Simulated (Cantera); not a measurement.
A closed system holds: 1 mol FeS2, 150 mol H2.

Equilibrium computed with Cantera from the NASA thermochemical tables; the gas is ideal and each condensed phase is pure. Candidate condensed phases: Fe, FeS, FeS2, S; 8 gas species. Metal and sulfide melt together well below either melting point, which pure phases cannot show. Mutual solubility and eutectic melting of coexisting phases are not modelled. FeS: taken at fixed stoichiometry. Equilibrium is a limit: real reactors are often held back by kinetics, nucleation or transport.

What condenses at these points (T in °C, P in Pa): (1575, 150000); (1575, 460); (525, 1000000); (375, 1000000); (1125, 460); (1125, 68)?


```
T (°C)  P in Pa  condensed phases  Fe condensed (%)
------  -------  ----------------  ----------------
1575     150000                Fe              99.4
1575        460          gas only               0.0
525     1000000               FeS             100.0
375     1000000               FeS             100.0
1125        460          Fe + FeS             100.0
1125         68                Fe              99.7
```
